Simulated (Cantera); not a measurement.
Predominance diagram of Fe at 1352 °C against the partial pressures of O2 and SO2 (log10, bar). Source: NASA polynomial tables (part measured, part estimated), evaluated in Cantera. Candidates: Fe(γ), FeO(s), FeS(l), Fe2O3(s), Fe3O4(s). Only these pure phases compete in this equilibrium. FeO, FeS: taken at fixed stoichiometry.

```
log p(SO2) \ log p(O2)
        columns: -9, -8.4, -7.7, -7.1, -6.4, -5.8, -5.1, -4.5, -3.9, -3.2, -2.6, -1.9, -1.3, -0.6, 0
      0  A A B C D D D D D D D D D E E
   -0.8  B B C C D D D D D D D D D E E
   -1.7  B C C C D D D D D D D D D E E
   -2.5  C C C C D D D D D D D D D E E
   -3.3  C C C C D D D D D D D D D E E
   -4.2  C C C C D D D D D D D D D E E
     -5  C C C C D D D D D D D D D E E
   -5.8  C C C C D D D D D D D D D E E
   -6.7  C C C C D D D D D D D D D E E
   -7.5  C C C C D D D D D D D D D E E
   -8.3  C C C C D D D D D D D D D E E
   -9.2  C C C C D D D D D D D D D E E
    -10  C C C C D D D D D D D D D E E
```

A: out of reach (another gas would pass 10 bar, or a non-metal would condense); B: FeS(l); C: FeO(s); D: Fe3O4(s); E: Fe2O3(s).
